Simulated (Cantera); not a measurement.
**Reactions in the system C-H-O-Ti**

Source: NASA polynomial tables (part measured, part estimated), evaluated in Cantera. Values are per mole of reaction as written; species without (g) are pure solids or liquids, kept so even where they would boil at 1 bar. TiC: taken at fixed stoichiometry.

3 C2H6(g) + 6 TiO(g) + C6H6(g) = 6 TiC + 6 CH3OH(g)

| T (K) | ΔH° (kJ) | ΔS° (J/K) | ΔG° (kJ) | log10 K |
|---|---|---|---|---|
| 300 | -2467.9 | -773.3 | -2235.9 | 389.30 |
| 2325 | -2358.3 | -675.3 | -788.2 | 17.71 |
| 2400 | -2351.3 | -672.3 | -737.7 | 16.06 |
| 2475 | -2343.9 | -669.3 | -687.4 | 14.51 |
| 2550 | -2336.3 | -666.3 | -637.3 | 13.05 |
| 2625 | -2328.3 | -663.2 | -587.5 | 11.69 |
| 2700 | -2320.1 | -660.1 | -537.8 | 10.40 |
| 2775 | -2311.5 | -657.0 | -488.4 | 9.19 |
| 2850 | -2302.6 | -653.8 | -439.3 | 8.05 |
